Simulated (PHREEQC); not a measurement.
Part of a PHREEQC output (ion-association model, phreeqc.dat) (species under 1e-09 mol/kgw left out):

```
Initial solution 1.

-----------------------------Solution composition------------------------------

	Elements           Molality       Moles

	B                 2.300e-01   2.300e-01
	Cl                7.600e-05   7.600e-05
	Cu(2)             1.600e-03   1.600e-03
	S(6)              1.600e-03   1.600e-03

----------------------------Description of solution----------------------------

                                       pH  =   4.178      Charge balance
                                       pe  =   4.000
    Specific Conductance (µS/cm,  25°C)  = 365
                        Density (g/cm³)  =   1.00247
                               Volume (L)  =   1.01198
                        Activity of water  =   0.996
                 Ionic strength (mol/kgw)  =   5.622e-03
                       Mass of water (kg)  =   1.000e+00
                 Total alkalinity (eq/kg)  =  -7.600e-05
                       Temperature (°C)  =  25.00
                  Electrical balance (eq)  =   2.254e-11
 Percent error, 100*(Cat-|An|)/(Cat+|An|)  =   0.00
                               Iterations  =  12
                                  Total H  = 1.117025e+02
                                  Total O  = 5.620262e+01

----------------------------Distribution of species----------------------------

                                               Log       Log       Log    mole V
   Species          Molality    Activity  Molality  Activity     Gamma  cm³/mol

   H+              7.131e-05   6.635e-05    -4.147    -4.178    -0.031      0.00
   H2O             5.551e+01   9.960e-01     1.744    -0.002     0.000     18.07
B             2.300e-01
   H3BO3           2.300e-01   2.303e-01    -0.638    -0.638     0.001     39.23
   H2BO3-          2.163e-06   1.997e-06    -5.665    -5.700    -0.035     (0)
Cl            7.600e-05
   Cl-             7.579e-05   6.992e-05    -4.120    -4.155    -0.035     18.12
   CuCl+           2.084e-07   1.923e-07    -6.681    -6.716    -0.035      0.67
Cu(2)         1.600e-03
   Cu+2            1.389e-03   1.022e-03    -2.857    -2.991    -0.133    -26.47
   CuSO4           2.105e-04   2.107e-04    -3.677    -3.676     0.001     13.09
   CuCl+           2.084e-07   1.923e-07    -6.681    -6.716    -0.035      0.67
   CuOH+           1.662e-07   1.534e-07    -6.779    -6.814    -0.035     (0)
   Cu2(OH)2+2      1.418e-08   1.030e-08    -7.848    -7.987    -0.139     (0)
   Cu(OH)2         4.806e-09   4.812e-09    -8.318    -8.318     0.001     (0)
S(6)          1.600e-03
   SO4-2           1.382e-03   1.010e-03    -2.859    -2.996    -0.136     14.68
   CuSO4           2.105e-04   2.107e-04    -3.677    -3.676     0.001     13.09
   HSO4-           7.057e-06   6.514e-06    -5.151    -5.186    -0.035     40.32

------------------------------Saturation indices-------------------------------

  Phase               SI** log IAP   log K(298 K,   1 atm)

  H2(g)           -16.41    -19.51   -3.10  H2
  H2O(g)           -1.50     -0.00    1.50  H2O
  O2(g)           -50.48    -53.37   -2.89  O2

**For a gas, SI = log10(fugacity). Fugacity = pressure * phi / 1 atm.
  For ideal gases, phi = 1.
```

Task: What share of the Cu does its main species hold, and what mean charge does dissolved Cu carry?

Result: Cu+2 holds 87 % of the Cu; over all its species the charge per Cu is 1.74.

This is a speciation only: nothing precipitates in the calculation. Rows of some solids may be left out of the saturation table. The pe isn't typed and stays at its default of 4, so the indices of metals, sulfur and redox gases mean little.
